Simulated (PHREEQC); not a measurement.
PHREEQC input (ion-association model, phreeqc.dat):

```
SOLUTION 1
  temp 25
  units mol/kgw
  pH 7 charge
  F 0.191
  N(-3) 0.051
  Cl 0.0083
END
```

Output (species under 1e-12 mol/kgw left out):

```
Initial solution 1.

-----------------------------Solution composition------------------------------

	Elements           Molality       Moles

	Cl                8.300e-03   8.300e-03
	F                 1.910e-01   1.910e-01
	N(-3)             5.100e-02   5.100e-02

----------------------------Description of solution----------------------------

                                       pH  =   2.462      Charge balance
                                       pe  =   4.000
    Specific Conductance (µS/cm,  25°C)  = 6546
                        Density (g/cm³)  =   0.99904
                               Volume (L)  =   1.00596
                        Activity of water  =   0.996
                 Ionic strength (mol/kgw)  =   5.506e-02
                       Mass of water (kg)  =   1.000e+00
                 Total alkalinity (eq/kg)  =  -1.483e-01
                       Temperature (°C)  =  25.00
                  Electrical balance (eq)  =   2.194e-11
 Percent error, 100*(Cat-|An|)/(Cat+|An|)  =   0.00
                               Iterations  =   8
                                  Total H  = 1.113647e+02
                                  Total O  = 5.550622e+01

----------------------------Distribution of species----------------------------

                                               Log       Log       Log    mole V
   Species          Molality    Activity  Molality  Activity     Gamma  cm³/mol

   H+              4.061e-03   3.452e-03    -2.391    -2.462    -0.071      0.00
   OH-             3.628e-12   2.921e-12   -11.440   -11.535    -0.094     -3.86
   H2O             5.551e+01   9.959e-01     1.744    -0.002     0.000     18.07
Cl            8.300e-03
   Cl-             8.300e-03   6.707e-03    -2.081    -2.173    -0.093     18.26
F             1.910e-01
   HF              1.288e-01   1.304e-01    -0.890    -0.885     0.006     12.50
   F-              3.130e-02   2.520e-02    -1.504    -1.599    -0.094     -1.12
   HF2-            1.546e-02   1.261e-02    -1.811    -1.899    -0.089     22.25
N(-3)         5.100e-02
   NH4+            5.100e-02   4.048e-02    -1.292    -1.393    -0.100     18.12
   NH3             6.599e-09   6.683e-09    -8.181    -8.175     0.006     24.42

------------------------------Saturation indices-------------------------------

  Phase               SI** log IAP   log K(298 K,   1 atm)

  H2(g)           -12.97    -16.07   -3.10  H2
  H2O(g)           -1.50     -0.00    1.50  H2O
  NH3(g)           -9.97     -8.18    1.80  NH3
  O2(g)           -57.34    -60.24   -2.89  O2

**For a gas, SI = log10(fugacity). Fugacity = pressure * phi / 1 atm.
  For ideal gases, phi = 1.
```

Precipitation was switched off in this run. Rows of some solids may be left out of the saturation table. The pe isn't typed and stays at its default of 4, so the indices of metals, sulfur and redox gases mean little. The printed conductance leaves out ions that have no diffusion coefficient in the database.
